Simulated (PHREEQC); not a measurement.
**Hard or scaling water: an equilibrium model**

Solution (20 °C): 0.003 mol/kgw MgCl2, 0.028 mol/kgw NaHCO3 and 0.0067 mol/kgw KCl. Closed to the air; pH follows from the charge balance.

All values are PHREEQC results (ion-association model, phreeqc.dat), not measurements.

Q: Give the saturation index SI = log(IAP/K) of Sylvite (KCl), Halite (NaCl), before anything precipitates. Which could form?

A: Sylvite -5.11; Halite -5.18. All of them are undersaturated. (pH 8.10.)

A positive SI says that a solid can form, not how fast.
